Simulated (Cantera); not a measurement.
What does this Cantera script print?

```python
import numpy as np
import cantera as ct

gas = ct.Solution("gri30.yaml")
gas.TPX = 625, 580000, {'C2H4': 1, 'O2': 5.88, 'N2': 22.1}
inlet = ct.Reservoir(gas, clone=True)
gas.equilibrate("HP")  # start burning
reactor = ct.IdealGasConstPressureReactor(gas, energy="on", clone=False)
exhaust = ct.Reservoir(gas, clone=True)
tau = [0.22, 0.066, 0.02, 0.0059, 0.0018, 0.00053, 0.00016, 4.7e-05, 1.4e-05, 4.2e-06][0]
for a, b in ((inlet, reactor), (reactor, exhaust)):
    ct.MassFlowController(a, b, mdot=lambda t: reactor.mass / tau)
net = ct.ReactorNet([reactor])
show = ['C2H4', 'O2', 'HCO', 'NO2', 'N2O', 'CH2O']

rows = []
print(f"{'tau/s':>10s}{'T/K':>9s}" + "".join(f"{s:>11s}" for s in show))
for tau in [0.22, 0.066, 0.02, 0.0059, 0.0018, 0.00053, 0.00016, 4.7e-05, 1.4e-05, 4.2e-06]:
    net.initial_time = 0.0
    net.advance(30 * tau)
    before = gas.X
    net.advance(40 * tau)
    drift = np.max(np.abs(gas.X - before) / (gas.X + 1e-9))
    rows.append([gas.T, *gas[show].X, drift])
    print(f"{tau:10.3e}{gas.T:9.1f}" + "".join(f"{x:11.3e}" for x in gas[show].X))
```

Output:

```
     tau/s      T/K       C2H4         O2        HCO        NO2        N2O       CH2O
 2.200e-01   1885.0  9.487e-07  9.919e-02  8.359e-10  4.704e-07  5.904e-07  5.673e-08
 6.600e-02   1883.9  2.662e-06  9.925e-02  2.791e-09  2.430e-07  7.779e-07  1.642e-07
 2.000e-02   1881.2  6.476e-06  9.930e-02  9.360e-09  1.831e-07  1.221e-06  4.269e-07
 5.900e-03   1875.2  1.446e-05  9.942e-02  3.324e-08  1.734e-07  2.019e-06  1.070e-06
 1.800e-03   1863.3  2.994e-05  9.976e-02  1.176e-07  1.548e-07  2.835e-06  2.599e-06
 5.300e-04   1838.3  6.287e-05  1.006e-01  4.417e-07  1.062e-07  3.056e-06  6.632e-06
 1.600e-04   1787.9  1.393e-04  1.029e-01  1.626e-06  5.897e-08  2.556e-06  1.761e-05
 4.700e-05   1672.9  4.427e-04  1.099e-01  6.171e-06  2.443e-08  1.535e-06  6.106e-05
 1.400e-05    625.0  3.451e-02  2.029e-01 -5.917e-27 -1.441e-20 -7.994e-21 -1.462e-17
 4.200e-06    625.0  3.451e-02  2.029e-01 -2.757e-30 -6.951e-24 -3.856e-24 -7.051e-21
```

Detailed kinetics in Cantera: GRI-Mech 3.0 (53 species, 325 reactions). GRI-Mech 3.0 was tuned for natural gas; its chemistry of ethylene as a main component is partial and can be far from experiment.
